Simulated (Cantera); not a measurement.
A closed system holds: 1 mol Si(CH3)4, a varied amount of H2, held at 0.825 Torr.

These are equilibrium values from Cantera (NASA tables, ideal gas, pure condensed phases), not measurements of a reactor. Candidate condensed phases: C, C6H6, C7H8, C8H18, Si, SiC; 87 gas species. Rates play no part.

**Question.** What condenses at these points (T in K, n(H2) in mol): (2248, 1200); (1748, 19); (1948, 34); (2348, 210); (1448, 10); (2048, 680)?

**Answer.** 
| T (K) | n(H2) in mol | condensed phases | Si condensed (%) |
|---|---|---|---|
| 2248 | 1200 | gas only | 0.0 |
| 1748 | 19 | C + SiC | 99.9 |
| 1948 | 34 | C + SiC | 95.7 |
| 2348 | 210 | C | 0.0 |
| 1448 | 10 | C + SiC | 100.0 |
| 2048 | 680 | C | 0.0 |
